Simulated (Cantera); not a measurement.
**Reactions in the system Ca-N-O**

Standard-state values (1 bar) from the NASA 1993 polynomials, evaluated with Cantera. Values are per mole of reaction as written; species without (g) are pure solids or liquids, kept so even where they would boil at 1 bar.

NO2(g) + Ca(g) ⇌ NO(g) + CaO

```json
[
 {"T (K)": "300", "ΔH° (kJ)": "-755.8", "ΔS° (J/K)": "-146.0", "ΔG° (kJ)": "-712.0", "log10 K": "123.97"},
 {"T (K)": "1250", "ΔH° (kJ)": "-742.1", "ΔS° (J/K)": "-125.3", "ΔG° (kJ)": "-585.6", "log10 K": "24.47"},
 {"T (K)": "1400", "ΔH° (kJ)": "-739.9", "ΔS° (J/K)": "-123.6", "ΔG° (kJ)": "-566.9", "log10 K": "21.15"},
 {"T (K)": "1550", "ΔH° (kJ)": "-737.7", "ΔS° (J/K)": "-122.1", "ΔG° (kJ)": "-548.5", "log10 K": "18.48"},
 {"T (K)": "1700", "ΔH° (kJ)": "-735.4", "ΔS° (J/K)": "-120.7", "ΔG° (kJ)": "-530.3", "log10 K": "16.29"},
 {"T (K)": "1850", "ΔH° (kJ)": "-733.0", "ΔS° (J/K)": "-119.3", "ΔG° (kJ)": "-512.3", "log10 K": "14.46"},
 {"T (K)": "2000", "ΔH° (kJ)": "-730.6", "ΔS° (J/K)": "-118.1", "ΔG° (kJ)": "-494.5", "log10 K": "12.91"}
]
```

2 CaO + N2(g) ⇌ 2 Ca + 2 NO(g)

```json
[
 {"T (K)": "300", "ΔH° (kJ)": "1452.7", "ΔS° (J/K)": "238.4", "ΔG° (kJ)": "1381.2", "log10 K": "-240.48", "condensed phases": "CaO(s), Ca(s)"},
 {"T (K)": "1250", "ΔH° (kJ)": "1465.6", "ΔS° (J/K)": "246.6", "ΔG° (kJ)": "1157.4", "log10 K": "-48.36", "condensed phases": "CaO(s), Ca(l)"},
 {"T (K)": "1400", "ΔH° (kJ)": "1465.8", "ΔS° (J/K)": "246.8", "ΔG° (kJ)": "1120.4", "log10 K": "-41.80", "condensed phases": "CaO(s), Ca(l)"},
 {"T (K)": "1550", "ΔH° (kJ)": "1465.9", "ΔS° (J/K)": "246.8", "ΔG° (kJ)": "1083.4", "log10 K": "-36.51", "condensed phases": "CaO(s), Ca(l)"},
 {"T (K)": "1700", "ΔH° (kJ)": "1465.8", "ΔS° (J/K)": "246.7", "ΔG° (kJ)": "1046.3", "log10 K": "-32.15", "condensed phases": "CaO(s), Ca(l)"},
 {"T (K)": "1850", "ΔH° (kJ)": "1465.5", "ΔS° (J/K)": "246.6", "ΔG° (kJ)": "1009.4", "log10 K": "-28.50", "condensed phases": "CaO(s), Ca(l)"},
 {"T (K)": "2000", "ΔH° (kJ)": "1465.1", "ΔS° (J/K)": "246.3", "ΔG° (kJ)": "972.4", "log10 K": "-25.40", "condensed phases": "CaO(s), Ca(l)"}
]
```
